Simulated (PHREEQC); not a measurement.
A solution holds 0.0019 mol/kgw CaCl2, 0.023 mol/kgw Na2HPO4 and 0.25 mol/kgw KCl, at 80 °C. Closed to the air; pH follows from the charge balance.

Equilibrium calculation in PHREEQC: ion-association model, wateq4f.dat.

Problem. Give the saturation index SI = log(IAP/K) of Hydroxyapatite (Ca5(PO4)3OH), Halite (NaCl), before anything precipitates. Which could form?

Solution. Hydroxyapatite +13.20; Halite -3.97. Supersaturated: Hydroxyapatite. (pH 8.03.)

H3PO4, which wateq4f.dat lacks, is added to it with the constant of phreeqc.dat. At this temperature some constants are extrapolated from 25 °C, and those without enthalpy data are left unchanged.
